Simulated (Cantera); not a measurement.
## Reactions in the system B-F-N-O

Standard-state values (1 bar) from the NASA 1993 polynomials, evaluated with Cantera. Values are per mole of reaction as written; species without (g) are pure solids or liquids, kept so even where they would boil at 1 bar.

3 N2O(g) + 6 B → 6 BN + O3(g)

| T (K) | ΔH° (kJ) | ΔS° (J/K) | ΔG° (kJ) | log10 K |
|---|---|---|---|---|
| 1348 | -1611.9 | -379.1 | -1100.9 | 42.66 |
| 1398 | -1611.6 | -378.9 | -1081.9 | 40.42 |
| 1448 | -1611.2 | -378.6 | -1063.0 | 38.35 |
| 1498 | -1610.9 | -378.4 | -1044.1 | 36.41 |
| 1548 | -1610.6 | -378.2 | -1025.2 | 34.59 |
| 1598 | -1610.3 | -378.0 | -1006.2 | 32.89 |
| 1648 | -1610.0 | -377.8 | -987.4 | 31.29 |
| 1698 | -1609.6 | -377.6 | -968.5 | 29.79 |
| 1748 | -1609.3 | -377.4 | -949.6 | 28.38 |

B3O3F3(g) → 3 O(g) + BF3(g) + 2 B

| T (K) | ΔH° (kJ) | ΔS° (J/K) | ΔG° (kJ) | log10 K |
|---|---|---|---|---|
| 1348 | 1983.1 | 420.1 | 1416.8 | -54.90 |
| 1398 | 1983.1 | 420.1 | 1395.8 | -52.15 |
| 1448 | 1983.0 | 420.1 | 1374.8 | -49.59 |
| 1498 | 1983.0 | 420.0 | 1353.8 | -47.20 |
| 1548 | 1983.0 | 420.0 | 1332.8 | -44.97 |
| 1598 | 1982.9 | 420.0 | 1311.8 | -42.88 |
| 1648 | 1982.9 | 420.0 | 1290.8 | -40.91 |
| 1698 | 1982.8 | 419.9 | 1269.8 | -39.06 |
| 1748 | 1982.8 | 419.9 | 1248.8 | -37.32 |
